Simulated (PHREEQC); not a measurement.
Part of a PHREEQC output (ion-association model, wateq4f.dat) (species under 1e-09 mol/kgw left out):

```
Initial solution 1.

-----------------------------Solution composition------------------------------

	Elements           Molality       Moles

	F                 4.880e-01   4.880e-01
	N(-3)             2.300e-01   2.300e-01
	Si                5.100e-05   5.100e-05

----------------------------Description of solution----------------------------

                                       pH  =   3.139      Charge balance
                                       pe  =   4.000
                        Activity of water  =   0.990
                 Ionic strength (mol/kgw)  =   2.310e-01
                       Mass of water (kg)  =   1.000e+00
                 Total alkalinity (eq/kg)  =  -2.580e-01
                       Temperature (°C)  =  25.00
                  Electrical balance (eq)  =  -1.658e-15
 Percent error, 100*(Cat-|An|)/(Cat+|An|)  =  -0.00
                               Iterations  =  13
                                  Total H  = 1.121902e+02
                                  Total O  = 5.550622e+01

----------------------------Distribution of species----------------------------

                                               Log       Log       Log    mole V
   Species          Molality    Activity  Molality  Activity     Gamma  cm³/mol

   H+              9.161e-04   7.256e-04    -3.038    -3.139    -0.101      0.00
   H2O             5.551e+01   9.896e-01     1.744    -0.005     0.000     18.07
F             4.880e-01
   F-              1.582e-01   1.100e-01    -0.801    -0.959    -0.158     (0)
   HF              1.135e-01   1.197e-01    -0.945    -0.922     0.023     (0)
   HF2-            7.263e-02   5.050e-02    -1.139    -1.297    -0.158     (0)
   H2F2            3.539e-02   3.732e-02    -1.451    -1.428     0.023     (0)
   SiF6-2          5.100e-05   1.444e-05    -4.292    -4.840    -0.548     (0)
N(-3)         2.300e-01
   NH4+            2.300e-01   1.704e-01    -0.638    -0.768    -0.130     (0)
   NH3             1.338e-07   1.338e-07    -6.873    -6.873     0.000     (0)
Si            5.100e-05
   SiF6-2          5.100e-05   1.444e-05    -4.292    -4.840    -0.548     (0)

------------------------------Saturation indices-------------------------------

  Phase               SI** log IAP   log K(298 K,   1 atm)

  Chalcedony      -13.17    -16.72   -3.55  SiO2
  Cristobalite    -13.13    -16.72   -3.59  SiO2
  H2(g)           -14.28    -17.43   -3.15  H2
  H2O(g)           -1.51     -0.00    1.51  H2O
  NH3(g)           -8.64     -6.87    1.77  NH3
  O2(g)           -54.64    -57.53   -2.89  O2
  Quartz          -12.74    -16.72   -3.98  SiO2
  Silicagel       -13.70    -16.72   -3.02  SiO2
  SiO2(a)         -14.01    -16.72   -2.71  SiO2

**For a gas, SI = log10(fugacity). Fugacity = pressure * phi / 1 atm.
  For ideal gases, phi = 1.
```

Q: What share of the F does its main species hold, and what mean charge does dissolved F carry?

A: F- holds 32 % of the F; over all its species the charge per F is -0.47.

This is a speciation only: nothing precipitates in the calculation. wateq4f.dat counts part of the HF as a dimer, H2F2, which phreeqc.dat doesn't know; its constant is uncertain. SiF6-2 is the database's only silicon fluoride. Rows of some solids may be left out of the saturation table. The pe isn't typed and stays at its default of 4, so the indices of metals, sulfur and redox gases mean little.
